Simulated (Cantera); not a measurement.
# Reactions in the system Cl-O-Ti

Source: NASA polynomial tables (part measured, part estimated), evaluated in Cantera. Values are per mole of reaction as written; species without (g) are pure solids or liquids, kept so even where they would boil at 1 bar.

7 O(g) + 4 TiCl3 = Ti4O7 + 12 Cl(g)

| T (K) | ΔH° (kJ) | ΔS° (J/K) | ΔG° (kJ) | log10 K |
|---|---|---|---|---|
| 448 | -813.1 | 475.2 | -1026.0 | 119.62 |
| 473 | -813.7 | 473.8 | -1037.8 | 114.61 |
| 498 | -814.3 | 472.7 | -1049.7 | 110.10 |
| 523 | -814.7 | 471.9 | -1061.5 | 106.01 |
| 548 | -815.1 | 471.1 | -1073.3 | 102.30 |
| 573 | -815.4 | 470.5 | -1085.0 | 98.91 |
| 598 | -815.7 | 470.0 | -1096.8 | 95.80 |
| 623 | -816.0 | 469.6 | -1108.5 | 92.94 |
| 648 | -816.2 | 469.2 | -1120.3 | 90.30 |
| 673 | -816.4 | 468.9 | -1132.0 | 87.86 |

TiO2 + TiCl2 = Cl2(g) + 2 TiO(g)

```json
[
 {"T (K)": "448", "ΔH° (kJ)": "1564.4", "ΔS° (J/K)": "539.8", "ΔG° (kJ)": "1322.5", "log10 K": "-154.20"},
 {"T (K)": "473", "ΔH° (kJ)": "1563.5", "ΔS° (J/K)": "537.9", "ΔG° (kJ)": "1309.0", "log10 K": "-144.56"},
 {"T (K)": "498", "ΔH° (kJ)": "1562.6", "ΔS° (J/K)": "536.0", "ΔG° (kJ)": "1295.6", "log10 K": "-135.89"},
 {"T (K)": "523", "ΔH° (kJ)": "1561.6", "ΔS° (J/K)": "534.2", "ΔG° (kJ)": "1282.2", "log10 K": "-128.06"},
 {"T (K)": "548", "ΔH° (kJ)": "1560.7", "ΔS° (J/K)": "532.4", "ΔG° (kJ)": "1268.9", "log10 K": "-120.95"},
 {"T (K)": "573", "ΔH° (kJ)": "1559.7", "ΔS° (J/K)": "530.7", "ΔG° (kJ)": "1255.6", "log10 K": "-114.46"},
 {"T (K)": "598", "ΔH° (kJ)": "1558.7", "ΔS° (J/K)": "529.0", "ΔG° (kJ)": "1242.4", "log10 K": "-108.52"},
 {"T (K)": "623", "ΔH° (kJ)": "1557.8", "ΔS° (J/K)": "527.4", "ΔG° (kJ)": "1229.2", "log10 K": "-103.06"},
 {"T (K)": "648", "ΔH° (kJ)": "1556.7", "ΔS° (J/K)": "525.8", "ΔG° (kJ)": "1216.0", "log10 K": "-98.02"},
 {"T (K)": "673", "ΔH° (kJ)": "1555.7", "ΔS° (J/K)": "524.3", "ΔG° (kJ)": "1202.9", "log10 K": "-93.36"}
]
```

Ti3O5 + Cl2(g) + 2 TiCl4(g) = 5 TiOCl2(g)

```tsv
T (K)	ΔH° (kJ)	ΔS° (J/K)	ΔG° (kJ)	log10 K
448	1252.5	528.8	1015.6	-118.41
473	1238.3	497.4	1003.0	-110.77
498	1237.4	495.5	990.6	-103.91
523	1236.5	493.7	978.3	-97.70
548	1235.6	492.0	966.0	-92.07
573	1234.6	490.3	953.7	-86.94
598	1233.7	488.7	941.4	-82.23
623	1232.7	487.1	929.2	-77.91
648	1231.8	485.6	917.1	-73.92
673	1230.8	484.1	905.0	-70.24
```
